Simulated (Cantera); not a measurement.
Input (Python, Cantera) and output of one run.

```python
import numpy as np
import cantera as ct

gas_names = """
    C CCL CCL2 CCL3 CCL4 CH CHCL CHCL3 CH2 CH2CL2 CH3 CH3CL CH4 C2 C2CL2 C2CL4 C2CL6 C2H C2HCL
    C2H2,acetylene C2H2,vinylidene C2H3,vinyl C2H4 C2H5 C2H6 C3 C3H3,propargyl C3H4,allene C3H4,propyne
    C3H4,cyclo- C3H5,allyl C3H6,propylene C3H6,cyclo- C3H7,n-propyl C3H7,i-propyl C3H8 C4 C4H2
    C4H4,1,3-cyclo- C4H6,butadiene C4H6,2-butyne C4H6,cyclo- C4H8,1-butene C4H8,cis2-buten
    C4H8,tr2-butene C4H8,isobutene C4H8,cyclo- C4H9,n-butyl C4H9,i-butyl C4H9,s-butyl C4H9,t-butyl
    C4H10,isobutane C4H10,n-butane C5 C5H6,1,3cyclo- C5H8,cyclo- C5H10,1-pentene C5H10,cyclo-
    C5H11,pentyl C5H11,t-pentyl C5H12,n-pentane C5H12,i-pentane CH3C(CH3)2CH3 C6H2 C6H5,phenyl C6H6
    C6H10,cyclo- C6H12,1-hexene C6H12,cyclo- C6H13,n-hexyl C7H7,benzyl C7H8 C7H14,1-heptene
    C7H15,n-heptyl C7H16,n-heptane C8H8,styrene C8H10,ethylbenz C8H16,1-octene C8H17,n-octyl
    C8H18,isooctane C8H18,n-octane C9H19,n-nonyl C10H8,naphthale C10H21,n-decyl C12H9,o-bipheny
    C12H10,bipheny CL CL2 H HCL H2 Si SiC SiC2 SiC4H12 SiCL SiCL2 SiCL3 SiCL4 SiH SiHCL3 SiH2 SiH2CL2
    SiH3 SiH3CL SiH4 Si2 Si2C Si3
""".split()
cond_names = """
    C(gr) C6H6(L) C7H8(L) C8H18(L),n-octa Si(cr) Si(L) SiC(b)
""".split()


def load(file, names, dense=False):
    # The tables refer to 1 bar. Condensed volumes are neglected.
    table = {s.name: s for s in ct.Species.list_from_file(file)}
    out = []
    for n in names:
        d = dict(table[n].input_data)
        d["thermo"] = dict(d["thermo"], **{"reference-pressure": 1e5})
        if dense:
            d["equation-of-state"] = {"model": "constant-volume", "density": "1e6 g/cm^3"}
        out.append(ct.Species.from_dict(d))
    return out


gas = ct.Solution(thermo="ideal-gas", species=load("nasa_gas.yaml", gas_names))
cond = {s.name: ct.Solution(thermo="fixed-stoichiometry", species=[s], name=s.name)
        for s in load("nasa_condensed.yaml", cond_names, dense=True)}
atoms = {
    '(CH3)2SiCl2': {'C': 2, 'H': 6, 'Si': 1, 'CL': 2},
    'C3H8': {'C': 3, 'H': 8},
    'H2': {'H': 2},
}
top_T = {'C(gr)': 4500, 'SiC(b)': 3050}  # K; cautious upper limits of use, not melting points


def equilibrate(T, P, feed):
    n = {}
    for name, mol in feed.items():
        for a, k in atoms[name].items():
            n[a] = n.get(a, 0.0) + k * mol
    gas.TPX = T, P, n
    mass = sum(n.values()) * gas.mean_molecular_weight
    gas.equilibrate("TP")
    valid = [c for c in cond.values() if c.min_temp <= T <= top_T.get(c.name, c.max_temp)]
    mix = ct.Mixture([(gas, mass / gas.mean_molecular_weight)] + [(c, 0.0) for c in valid])
    mix.T, mix.P = T, P
    mix.equilibrate("TP", solver="vcs", rtol=1e-11, max_steps=5000)
    return mix


results = []
feed = {'(CH3)2SiCl2': 1, 'C3H8': 0.015, 'H2': 490}  # mol
P = 1800  # Pa
for T in [1125, 1325, 1525, 1725, 1925, 2125, 2325, 2525]:
    mix = equilibrate(T, P, feed)
    results.append((T, P, feed, dict(zip(mix.species_names, mix.species_moles))))

top = {s: max(r[3][s] / sum(r[3][g] for g in gas_names) for r in results) for s in gas_names}
cols = sorted((s for s in top if top[s] > 1e-05), key=lambda s: -top[s])[:6]
seen = [c for c in cond_names if any(r[3].get(c, 0) > 1e-12 for r in results)]
print("log10 of partial pressures in bar; condensed amounts in mol")
print(f"{'T/K':>10s}" + "".join(f"{s[:9]:>10s}" for s in cols + seen))
for T, P, feed, n in results:
    ng = sum(n[g] for g in gas_names)
    print(f"{T:10.4g}" + "".join(f"{np.log10(max(n[s] / ng * P / 1e5, 1e-99)):10.3f}" for s in cols)
          + "".join(f"{n.get(c, 0):10.4g}" for c in seen))
```

It prints:

```
log10 of partial pressures in bar; condensed amounts in mol
       T/K        H2         H       HCL C2H2,acet        Si        CL     C(gr)    SiC(b)
      1125    -1.747    -8.226    -4.137    -9.386   -16.140   -10.668    0.7909         1
      1325    -1.747    -6.660    -4.137    -7.817   -12.499    -9.127     0.985    0.9999
      1525    -1.747    -5.499    -4.138    -6.664    -9.820    -7.986     1.013    0.9998
      1725    -1.747    -4.605    -4.138    -5.783    -7.767    -7.107    0.9465    0.9988
      1925    -1.750    -3.894    -4.142    -5.089    -6.146    -6.410     0.615    0.9741
      2125    -1.759    -3.320    -4.154    -4.570    -4.815    -5.849         0    0.4633
      2325    -1.784    -2.850    -4.183    -4.477    -4.514    -5.393         0         0
      2525    -1.839    -2.472    -4.248    -4.504    -4.519    -5.032         0         0
```

Equilibrium computed with Cantera from the NASA thermochemical tables; the gas is ideal and each condensed phase is pure. The feed counts by its element totals alone. Gases not in the tables: Si2H6 and higher silanes.
